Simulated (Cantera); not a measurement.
Charge: 1 mol Si2H6, a varied amount of NO, 33 mol N2, 0.78 mol O3, equilibrated at 75.0 Torr.

Cantera equilibrium calculation (NASA polynomials, part measured and part estimated; ideal gas, pure solids and liquids). Candidate condensed phases: H2O, Si, SiO2, Si2N2O, Si3N4; 35 gas species. The feed counts by its element totals alone. Mutual solubility and eutectic melting of coexisting phases are not modelled. The tables hold silica as quartz up to 1696 K and as liquid above; real silica turns to tridymite and cristobalite and melts near 1996 K. Equilibrium is a limit: real reactors are often held back by kinetics, nucleation or transport.

Stable condensed phases, one row left out:

```
T in K \ n(NO) in mol
         0.59 0.75 0.94  1.2  1.5  1.9  2.4    3  3.8
   1950     A    A    A    A    A    A    A    A    A
   1925     A    A    A    A    A    A    A    A    A
   1900     A    A    A    A    A    A    A    A    A
   1875     A    A    A    A    A    A    A    A    A
   1850     A    A    A    A    A    A    A    A    A
   1825     A    A    A    A    A    A    A    A    A
   1800     A    A    A    A    A    A    A    A    A
   1775     B    B    A    A    A    A    A    A    A
   1750     B    B    B    A    A    A    A    A    A
   1725     B    B    B    B    A    A    A    A    A
   1700     B    B    B    B    A    A    A    A    A
   1650     B    B    B    B    B    A    A    A    A
   1625     B    B    B    B    B    A    A    A    A
```

A: SiO2; B: SiO2 + Si2N2O.

### Question
Give the row for 1675 K.

### Answer
0.59: SiO2 + Si2N2O; 0.75: SiO2 + Si2N2O; 0.94: SiO2 + Si2N2O; 1.2: SiO2 + Si2N2O; 1.5: SiO2 + Si2N2O; 1.9: SiO2; 2.4: SiO2; 3: SiO2; 3.8: SiO2.
